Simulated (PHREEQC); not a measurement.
PHREEQC input (Pitzer model, pitzer.dat):

```
SOLUTION 1
  temp 25
  units mol/kgw
  pH 7 charge
  Cl 3.8
  S(6) 0.27
  Na 0.54
END
```

Output (species under 1e-10 mol/kgw left out):

```
Initial solution 1.

-----------------------------Solution composition------------------------------

	Elements           Molality       Moles

	Cl                3.800e+00   3.800e+00
	Na                5.400e-01   5.400e-01
	S(6)              2.700e-01   2.700e-01

----------------------------Description of solution----------------------------

                                       pH  =  -1.276      Charge balance
                                       pe  =   4.000
    Specific Conductance (µS/cm,  25°C)  = 630257
                        Density (g/cm³)  =   1.08075
                               Volume (L)  =   1.08896
                        Activity of water  =   0.803
                 Ionic strength (mol/kgw)  =   4.177e+00
                       Mass of water (kg)  =   1.000e+00
                 Total alkalinity (eq/kg)  =  -3.800e+00
                       Temperature (°C)  =  25.00
                  Electrical balance (eq)  =   1.136e-11
 Percent error, 100*(Cat-|An|)/(Cat+|An|)  =   0.00
                               Iterations  =  24
                         Gamma iterations  =   6
                      Osmotic coefficient  =   1.48990
                         Density of water  =   0.99704
                                  Total H  = 1.148124e+02
                                  Total O  = 5.658622e+01

----------------------------Distribution of species----------------------------

                                                    MacInnes  MacInnes
                                MacInnes       Log       Log       Log    mole V
   Species          Molality    Activity  Molality  Activity     Gamma  cm³/mol

   H+              3.584e+00   1.888e+01     0.554     1.276     0.722      0.00
   H2O             5.551e+01   8.026e-01     1.744    -0.096     0.000     18.07
Cl            3.800e+00
   Cl-             3.800e+00   2.204e+00     0.580     0.343    -0.237     19.79
Na            5.400e-01
   Na+             5.400e-01   1.407e+00    -0.268     0.148     0.416      0.82
S(6)          2.700e-01
   HSO4-           2.163e-01   2.009e-01    -0.665    -0.697    -0.032     41.82
   SO4-2           5.374e-02   1.117e-04    -1.270    -3.952    -2.682     24.36

------------------------------Saturation indices-------------------------------

  Phase               SI** log IAP   log K(298 K,   1 atm)

  H2O(g)           -1.60     -0.10    1.50  H2O
  Halite           -1.09      0.49    1.58  NaCl
  Mirabilite       -3.37     -4.61   -1.24  Na2SO4:10H2O
  Thenardite       -3.36     -3.66   -0.30  Na2SO4

**For a gas, SI = log10(fugacity). Fugacity = pressure * phi / 1 atm.
  For ideal gases, phi = 1.
```

Precipitation was switched off in this run. In brines, pH and single-ion activities rest on the MacInnes convention. Rows of some solids may be left out of the saturation table. The pe isn't typed and stays at its default of 4, so the indices of metals, sulfur and redox gases mean little.
